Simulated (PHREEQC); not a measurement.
Part of a PHREEQC output (ion-association model, wateq4f.dat) (species under 1e-09 mol/kgw left out):

```
Initial solution 1.

-----------------------------Solution composition------------------------------

	Elements           Molality       Moles

	B                 2.600e-02   2.600e-02
	Cu(2)             2.500e-03   2.500e-03
	F                 1.040e-01   1.040e-01
	N(5)              5.000e-03   5.000e-03

----------------------------Description of solution----------------------------

                                       pH  =   1.684      Charge balance
                                       pe  =   4.000
                        Activity of water  =   0.999
                 Ionic strength (mol/kgw)  =   3.130e-02
                       Mass of water (kg)  =   1.000e+00
                 Total alkalinity (eq/kg)  =  -1.040e-01
                       Temperature (°C)  =  40.00
                  Electrical balance (eq)  =   1.726e-10
 Percent error, 100*(Cat-|An|)/(Cat+|An|)  =   0.00
                               Iterations  =   8
                                  Total H  = 1.110564e+02
                                  Total O  = 5.553022e+01

----------------------------Distribution of species----------------------------

                                               Log       Log       Log    mole V
   Species          Molality    Activity  Molality  Activity     Gamma  cm³/mol

   H+              2.382e-02   2.071e-02    -1.623    -1.684    -0.061      0.00
   H2O             5.551e+01   9.988e-01     1.744    -0.001     0.000     18.16
B             2.600e-02
   BF4-            2.225e-02   1.847e-02    -1.653    -1.734    -0.081     (0)
   H3BO3           2.519e-03   2.537e-03    -2.599    -2.596     0.003     (0)
   BF3OH-          1.011e-03   8.389e-04    -2.995    -3.076    -0.081     (0)
   BF2(OH)2-       2.173e-04   1.804e-04    -3.663    -3.744    -0.081     (0)
   BF(OH)3-        3.753e-07   3.115e-07    -6.426    -6.507    -0.081     (0)
Cu(2)         2.500e-03
   Cu+2            2.491e-03   1.324e-03    -2.604    -2.878    -0.274     (0)
   CuF+            8.647e-06   7.295e-06    -5.063    -5.137    -0.074     (0)
F             1.040e-01
   BF4-            2.225e-02   1.847e-02    -1.653    -1.734    -0.081     (0)
   HF              1.082e-02   1.089e-02    -1.966    -1.963     0.003     (0)
   BF3OH-          1.011e-03   8.389e-04    -2.995    -3.076    -0.081     (0)
   F-              3.171e-04   2.656e-04    -3.499    -3.576    -0.077     (0)
   BF2(OH)2-       2.173e-04   1.804e-04    -3.663    -3.744    -0.081     (0)
   H2F2            1.761e-04   1.774e-04    -3.754    -3.751     0.003     (0)
   HF2-            1.450e-05   1.214e-05    -4.839    -4.916    -0.077     (0)
   CuF+            8.647e-06   7.295e-06    -5.063    -5.137    -0.074     (0)
   BF(OH)3-        3.753e-07   3.115e-07    -6.426    -6.507    -0.081     (0)
N(5)          5.000e-03
   NO3-            5.000e-03   4.170e-03    -2.301    -2.380    -0.079     (0)

------------------------------Saturation indices-------------------------------

  Phase               SI** log IAP   log K(313 K,   1 atm)

  Cu(OH)2          -7.62      0.49    8.10  Cu(OH)2
  Cu2(OH)3NO3     -11.72     -3.09    8.63  Cu2(OH)3NO3
  CuF2             -8.94    -10.03   -1.09  CuF2
  CuF2:2H2O        -5.35    -10.03   -4.68  CuF2:2H2O
  H2(g)           -11.37    -14.58   -3.21  H2
  H2O(g)           -1.14     -0.00    1.14  H2O
  O2(g)           -55.63    -58.61   -2.98  O2
  Tenorite         -6.60      0.49    7.08  CuO

**For a gas, SI = log10(fugacity). Fugacity = pressure * phi / 1 atm.
  For ideal gases, phi = 1.
```

**Question.** What share of the B does its main species hold, and what mean charge does dissolved B carry?

**Answer.** BF4- holds 86 % of the B; over all its species the charge per B is -0.90.

Precipitation was switched off in this run. Complexes and solids missing from the database can't appear. At this temperature some constants are extrapolated from 25 °C, and those without enthalpy data are left unchanged. Real BF4- forms and hydrolyses slowly; the run takes it at equilibrium. Rows of some solids may be left out of the saturation table. The pe isn't typed and stays at its default of 4, so the indices of metals, sulfur and redox gases mean little. Solids whose constants lack an enthalpy keep their 25 °C log K in the table.
